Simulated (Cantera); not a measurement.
A Cantera script and what it prints.

```python
import numpy as np
import cantera as ct

gas_names = """
    C CN CO CO2 C2 CCN CNC C2N2 C2O C3 C3O2 C4 C4N2 C5 N NCO NO NO2 NO3 N2 N2O O O2 O3 Si SiC SiC2 SiN
    SiO SiO2 Si2 Si2C Si2N Si3
""".split()
cond_names = """
    C(gr) Si(cr) Si(L) SiC(b) SiO2(Lqz) SiO2(hqz) SiO2(L) Si2N2O(s) Si3N4(a)
""".split()


# ... load() reads the species with a 1 bar reference pressure and builds the phases ...
atoms = {
    'SiC': {'Si': 1, 'C': 1},
    'CO2': {'C': 1, 'O': 2},
    'N2': {'N': 2},
}
top_T = {'C(gr)': 4500, 'SiC(b)': 3050, 'Si2N2O(s)': 2100, 'Si3N4(a)': 2400}  # K; cautious upper limits of use, not melting points


# ... equilibrate(T, P, feed) seeds the gas with the atoms and calls Mixture.equilibrate('TP', solver="vcs", rtol=1e-11, max_steps=5000) ...
results = []
feed = {'SiC': 1, 'CO2': 0.015, 'N2': 18}  # mol
T = 1898.15  # K
P = 1000  # Pa
mix = equilibrate(T, P, feed)
results.append((T, P, feed, dict(zip(mix.species_names, mix.species_moles))))
print(gas.report(threshold=1e-06))
for i in range(1, mix.n_phases):
    print(f"{mix.phase(i).name:16s} {mix.phase_moles(i):12.5e} mol")
```

It prints:

```
       temperature   1898.2 K
          pressure   1000 Pa
           density   0.0017754 kg/m^3
  mean mol. weight   28.019 kg/kmol
   phase of matter   gas

                          1 kg             1 kmol
                     ---------------   ---------------
          enthalpy         1.869e+06        5.2366e+07  J
   internal energy        1.3057e+06        3.6584e+07  J
           entropy             10300        2.8859e+05  J/K
    Gibbs function       -1.7682e+07       -4.9542e+08  J
 heat capacity c_p              1278             35807  J/K
 heat capacity c_v            981.22             27493  J/K

                      mass frac. Y      mole frac. X     chem. pot. / RT
                     ---------------   ---------------   ---------------
                CO         0.0013771         0.0013776           -45.722
                N2            0.9979           0.99808           -31.373
                Si        0.00024317         0.0002426           -7.2082
               SiN        1.2249e-05        8.1534e-06           -22.895
               SiO        0.00044983        0.00028591           -48.599
              Si2C        1.0261e-05        4.2167e-06           -18.748
              Si2N        5.8348e-06        2.3296e-06           -30.103
     [  +27 minor]        1.4988e-06        8.9721e-07

C(gr)             0.00000e+00 mol
Si(L)             0.00000e+00 mol
SiC(b)            9.90067e-01 mol
SiO2(L)           0.00000e+00 mol
Si2N2O(s)         0.00000e+00 mol
Si3N4(a)          0.00000e+00 mol
```

Equilibrium computed with Cantera from the NASA thermochemical tables; the gas is ideal and each condensed phase is pure.
